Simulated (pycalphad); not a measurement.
Computed with pycalphad from the COST 507 light-alloy database (1999), at 1 atm. No gas phase is included, though pure Mn would boil below 2350 K. These are 1990s assessments: newer ones move some temperatures and phases. Diffusion is slow at the low end, where real alloys seldom reach equilibrium.

How does the equilibrium phase assembly of Mn-21.44Si (wt.%) change on cooling from 2350 K to 510 K?


```
T (K)      phases above     phases below
------  ---------------  ---------------
1547.8           LIQUID  LIQUID + MN5SI3
1348.0  LIQUID + MN5SI3   MN3SI + MN5SI3
```
Changes were sought between steps of 40 K, so a narrower field can be missed.

Database names, with the compositions (at.%) that they take in these runs: MN5SI3: Mn 62 Si 38; MN3SI: Mn 75 Si 25.
